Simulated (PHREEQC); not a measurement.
PHREEQC input (Pitzer model, pitzer.dat):

```
SOLUTION 1
  temp 25
  units mol/kgw
  pH 7 charge
  S(6) 2.3e-05
  Na 2.3e-05
  K 2.7e-06
  Cl 0.0017
  Li 0.0017
END
```

Output (species under 1e-12 mol/kgw left out):

```
Initial solution 1.

-----------------------------Solution composition------------------------------

	Elements           Molality       Moles

	Cl                1.700e-03   1.700e-03
	K                 2.700e-06   2.700e-06
	Li                1.700e-03   1.700e-03
	Na                2.300e-05   2.300e-05
	S(6)              2.300e-05   2.300e-05

----------------------------Description of solution----------------------------

                                       pH  =   4.713      Charge balance
                                       pe  =   4.000
    Specific Conductance (µS/cm,  25°C)  = 200
                        Density (g/cm³)  =   0.99709
                               Volume (L)  =   1.00299
                        Activity of water  =   1.000
                 Ionic strength (mol/kgw)  =   1.769e-03
                       Mass of water (kg)  =   1.000e+00
                 Total alkalinity (eq/kg)  =  -2.030e-05
                       Temperature (°C)  =  25.00
                  Electrical balance (eq)  =  -5.056e-17
 Percent error, 100*(Cat-|An|)/(Cat+|An|)  =  -0.00
                               Iterations  =   8
                         Gamma iterations  =   2
                      Osmotic coefficient  =   0.98475
                         Density of water  =   0.99704
                                  Total H  = 1.110125e+02
                                  Total O  = 5.550631e+01

----------------------------Distribution of species----------------------------

                                                    MacInnes  MacInnes
                                MacInnes       Log       Log       Log    mole V
   Species          Molality    Activity  Molality  Activity     Gamma  cm³/mol

   H+              2.026e-05   1.936e-05    -4.693    -4.713    -0.020      0.00
   OH-             5.486e-10   5.228e-10    -9.261    -9.282    -0.021     -4.10
   H2O             5.551e+01   9.999e-01     1.744    -0.000     0.000     18.07
Cl            1.700e-03
   Cl-             1.700e-03   1.622e-03    -2.770    -2.790    -0.020     18.08
K             2.700e-06
   K+              2.700e-06   2.578e-06    -5.569    -5.589    -0.020      9.02
Li            1.700e-03
   Li+             1.700e-03   1.624e-03    -2.770    -2.789    -0.020     -1.40
Na            2.300e-05
   Na+             2.300e-05   2.196e-05    -4.638    -4.658    -0.020     -1.46
S(6)          2.300e-05
   SO4-2           2.296e-05   1.892e-05    -4.639    -4.723    -0.084     14.41
   HSO4-           3.662e-08   3.489e-08    -7.436    -7.457    -0.021     40.29

------------------------------Saturation indices-------------------------------

  Phase               SI** log IAP   log K(298 K,   1 atm)

  Arcanite        -14.02    -15.90   -1.88  K2SO4
  Glaserite       -27.07    -30.87   -3.80  NaK3(SO4)2
  H2O(g)           -1.50     -0.00    1.50  H2O
  Halite           -9.03     -7.45    1.58  NaCl
  Mirabilite      -12.80    -14.04   -1.24  Na2SO4:10H2O
  Misenite        -95.24   -106.05  -10.81  K8H6(SO4)7
  Sylvite          -9.28     -8.38    0.90  KCl
  Thenardite      -13.74    -14.04   -0.30  Na2SO4

**For a gas, SI = log10(fugacity). Fugacity = pressure * phi / 1 atm.
  For ideal gases, phi = 1.
```

This is a speciation only: nothing precipitates in the calculation. Rows of some solids may be left out of the saturation table. The pe isn't typed and stays at its default of 4, so the indices of metals, sulfur and redox gases mean little.
